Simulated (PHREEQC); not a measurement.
Predominance of Mn at 25 °C: total Mn 2e-06 mol/kgw, S(6) 0.00082, Cl 0.00012, in an inert sodium salt; pH is set by adding NaOH or an inert acid, and the ionic strength runs from 0.0046 to 0.14 mol/kgw over the map. No CO2 enters from the air. The second axis is pe, inside the stability field of water, with full redox equilibrium; S(-2) is shut off. Solids allowed: Pyrochroite, Pyrolusite, Manganite, Hausmannite, Bixbyite. Others were left out.  Each point names the form that holds most of the Mn.

The numbers come from PHREEQC with the ion-association model, wateq4f.dat.

Task: Which form predominates at each of these points? (1) pH 9, pe 9 (Eh 0.53 V); (2) pH 12, pe -7 (Eh -0.41 V); (3) pH 2, pe 16 (Eh 0.95 V); (4) pH 12, pe 1 (Eh 0.06 V); (5) pH 11, pe 0 (Eh 0.00 V).

Result: (1) Pyrolusite (solid); (2) Pyrochroite (solid); (3) Mn+2; (4) Hausmannite (solid); (5) Hausmannite (solid).

Phases and species missing from the database can't appear, and slow reactions may keep a real system off this map.  Bromine and chlorine redox is not in the database.
